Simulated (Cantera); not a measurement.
Cantera run:

```python
import numpy as np
import cantera as ct

gas_names = """
    C CCL CCL2 CCL3 CCL4 CH CHCL CHCL3 CH2 CH2CL2 CH3 CH3CL CH4 C2 C2CL2 C2CL4 C2CL6 C2H C2HCL
    C2H2,acetylene C2H2,vinylidene C2H3,vinyl C2H4 C2H5 C2H6 C3 C3H3,propargyl C3H4,allene C3H4,propyne
    C3H4,cyclo- C3H5,allyl C3H6,propylene C3H6,cyclo- C3H7,n-propyl C3H7,i-propyl C3H8 C4 C4H2
    C4H4,1,3-cyclo- C4H6,butadiene C4H6,2-butyne C4H6,cyclo- C4H8,1-butene C4H8,cis2-buten
    C4H8,tr2-butene C4H8,isobutene C4H8,cyclo- C4H9,n-butyl C4H9,i-butyl C4H9,s-butyl C4H9,t-butyl
    C4H10,isobutane C4H10,n-butane C5 C5H6,1,3cyclo- C5H8,cyclo- C5H10,1-pentene C5H10,cyclo-
    C5H11,pentyl C5H11,t-pentyl C5H12,n-pentane C5H12,i-pentane CH3C(CH3)2CH3 C6H2 C6H5,phenyl C6H6
    C6H10,cyclo- C6H12,1-hexene C6H12,cyclo- C6H13,n-hexyl C7H7,benzyl C7H8 C7H14,1-heptene
    C7H15,n-heptyl C7H16,n-heptane C8H8,styrene C8H10,ethylbenz C8H16,1-octene C8H17,n-octyl
    C8H18,isooctane C8H18,n-octane C9H19,n-nonyl C10H8,naphthale C10H21,n-decyl C12H9,o-bipheny
    C12H10,bipheny CL CL2 H HCL H2 Si SiC SiC2 SiC4H12 SiCL SiCL2 SiCL3 SiCL4 SiH SiHCL3 SiH2 SiH2CL2
    SiH3 SiH3CL SiH4 Si2 Si2C Si3
""".split()
cond_names = """
    C(gr) C6H6(L) C7H8(L) C8H18(L),n-octa Si(cr) Si(L) SiC(b)
""".split()


def load(file, names, dense=False):
    # The tables refer to 1 bar. Condensed volumes are neglected.
    table = {s.name: s for s in ct.Species.list_from_file(file)}
    out = []
    for n in names:
        d = dict(table[n].input_data)
        d["thermo"] = dict(d["thermo"], **{"reference-pressure": 1e5})
        if dense:
            d["equation-of-state"] = {"model": "constant-volume", "density": "1e6 g/cm^3"}
        out.append(ct.Species.from_dict(d))
    return out


gas = ct.Solution(thermo="ideal-gas", species=load("nasa_gas.yaml", gas_names))
cond = {s.name: ct.Solution(thermo="fixed-stoichiometry", species=[s], name=s.name)
        for s in load("nasa_condensed.yaml", cond_names, dense=True)}
atoms = {
    'SiCl4': {'Si': 1, 'CL': 4},
    'C2H4': {'C': 2, 'H': 4},
    'H2': {'H': 2},
}
top_T = {'C(gr)': 4500, 'SiC(b)': 3050}  # K; cautious upper limits of use, not melting points


def equilibrate(T, P, feed):
    n = {}
    for name, mol in feed.items():
        for a, k in atoms[name].items():
            n[a] = n.get(a, 0.0) + k * mol
    gas.TPX = T, P, n
    mass = sum(n.values()) * gas.mean_molecular_weight
    gas.equilibrate("TP")
    valid = [c for c in cond.values() if c.min_temp <= T <= top_T.get(c.name, c.max_temp)]
    mix = ct.Mixture([(gas, mass / gas.mean_molecular_weight)] + [(c, 0.0) for c in valid])
    mix.T, mix.P = T, P
    mix.equilibrate("TP", solver="gibbs", rtol=1e-10, max_steps=50000)
    return mix


results = []
P = 33000  # Pa
for T in [950, 1050, 1150, 1250, 1350, 1450, 1550, 1650, 1750, 1850, 1950, 2050, 2150, 2250]:
    for m in [99, 350, 600, 860, 1100, 1400, 1600, 1900]:
        feed = {'SiCl4': 1, 'C2H4': 0.058, 'H2': m}  # mol
        mix = equilibrate(T, P, feed)
        results.append((T, P, feed, dict(zip(mix.species_names, mix.species_moles))))

for T, P, feed, n in results:
    print(f"{T:7g} {feed['H2']:10.4g}  " + (" + ".join(c for c in cond_names if n.get(c, 0) > 1e-12) or "gas only"))
```

It prints:

```
    950         99  SiC(b)
    950        350  Si(cr) + SiC(b)
    950        600  Si(cr) + SiC(b)
    950        860  Si(cr) + SiC(b)
    950       1100  Si(cr) + SiC(b)
    950       1400  Si(cr) + SiC(b)
    950       1600  Si(cr) + SiC(b)
    950       1900  Si(cr) + SiC(b)
   1050         99  Si(cr) + SiC(b)
   1050        350  Si(cr) + SiC(b)
   1050        600  Si(cr) + SiC(b)
   1050        860  Si(cr) + SiC(b)
   1050       1100  Si(cr) + SiC(b)
   1050       1400  Si(cr) + SiC(b)
   1050       1600  Si(cr) + SiC(b)
   1050       1900  Si(cr) + SiC(b)
   1150         99  Si(cr) + SiC(b)
   1150        350  Si(cr) + SiC(b)
   1150        600  Si(cr) + SiC(b)
   1150        860  Si(cr) + SiC(b)
   1150       1100  Si(cr) + SiC(b)
   1150       1400  Si(cr) + SiC(b)
   1150       1600  Si(cr) + SiC(b)
   1150       1900  Si(cr) + SiC(b)
   1250         99  Si(cr) + SiC(b)
   1250        350  Si(cr) + SiC(b)
   1250        600  Si(cr) + SiC(b)
   1250        860  Si(cr) + SiC(b)
   1250       1100  Si(cr) + SiC(b)
   1250       1400  Si(cr) + SiC(b)
   1250       1600  Si(cr) + SiC(b)
   1250       1900  Si(cr) + SiC(b)
   1350         99  Si(cr) + SiC(b)
   1350        350  Si(cr) + SiC(b)
   1350        600  Si(cr) + SiC(b)
   1350        860  Si(cr) + SiC(b)
   1350       1100  Si(cr) + SiC(b)
   1350       1400  Si(cr) + SiC(b)
   1350       1600  Si(cr) + SiC(b)
   1350       1900  Si(cr) + SiC(b)
   1450         99  Si(cr) + SiC(b)
   1450        350  Si(cr) + SiC(b)
   1450        600  Si(cr) + SiC(b)
   1450        860  Si(cr) + SiC(b)
   1450       1100  Si(cr) + SiC(b)
   1450       1400  Si(cr) + SiC(b)
   1450       1600  Si(cr) + SiC(b)
   1450       1900  Si(cr) + SiC(b)
   1550         99  Si(cr) + SiC(b)
   1550        350  Si(cr) + SiC(b)
   1550        600  Si(cr) + SiC(b)
   1550        860  Si(cr) + SiC(b)
   1550       1100  Si(cr) + SiC(b)
   1550       1400  Si(cr) + SiC(b)
   1550       1600  Si(cr) + SiC(b)
   1550       1900  Si(cr) + SiC(b)
   1650         99  Si(cr) + SiC(b)
   1650        350  Si(cr) + SiC(b)
   1650        600  Si(cr) + SiC(b)
   1650        860  Si(cr) + SiC(b)
   1650       1100  Si(cr) + SiC(b)
   1650       1400  Si(cr) + SiC(b)
   1650       1600  Si(cr) + SiC(b)
   1650       1900  Si(cr) + SiC(b)
   1750         99  Si(L) + SiC(b)
   1750        350  Si(L) + SiC(b)
   1750        600  Si(L) + SiC(b)
   1750        860  Si(L) + SiC(b)
   1750       1100  Si(L) + SiC(b)
   1750       1400  Si(L) + SiC(b)
   1750       1600  Si(L) + SiC(b)
   1750       1900  Si(L) + SiC(b)
   1850         99  Si(L) + SiC(b)
   1850        350  Si(L) + SiC(b)
   1850        600  Si(L) + SiC(b)
   1850        860  Si(L) + SiC(b)
   1850       1100  Si(L) + SiC(b)
   1850       1400  Si(L) + SiC(b)
   1850       1600  Si(L) + SiC(b)
   1850       1900  Si(L) + SiC(b)
   1950         99  Si(L) + SiC(b)
   1950        350  Si(L) + SiC(b)
   1950        600  Si(L) + SiC(b)
   1950        860  Si(L) + SiC(b)
   1950       1100  Si(L) + SiC(b)
   1950       1400  Si(L) + SiC(b)
   1950       1600  Si(L) + SiC(b)
   1950       1900  Si(L) + SiC(b)
   2050         99  Si(L) + SiC(b)
   2050        350  Si(L) + SiC(b)
   2050        600  Si(L) + SiC(b)
   2050        860  Si(L) + SiC(b)
   2050       1100  Si(L) + SiC(b)
   2050       1400  Si(L) + SiC(b)
   2050       1600  Si(L) + SiC(b)
   2050       1900  SiC(b)
   2150         99  Si(L) + SiC(b)
   2150        350  Si(L) + SiC(b)
   2150        600  Si(L) + SiC(b)
   2150        860  SiC(b)
   2150       1100  SiC(b)
   2150       1400  gas only
   2150       1600  gas only
   2150       1900  gas only
   2250         99  Si(L) + SiC(b)
   2250        350  SiC(b)
   2250        600  gas only
   2250        860  gas only
   2250       1100  gas only
   2250       1400  gas only
   2250       1600  gas only
   2250       1900  gas only
```

Equilibrium computed with Cantera from the NASA thermochemical tables; the gas is ideal and each condensed phase is pure. Mutual solubility and eutectic melting of coexisting phases are not modelled. The tables' values for SiCl3 are old estimates.
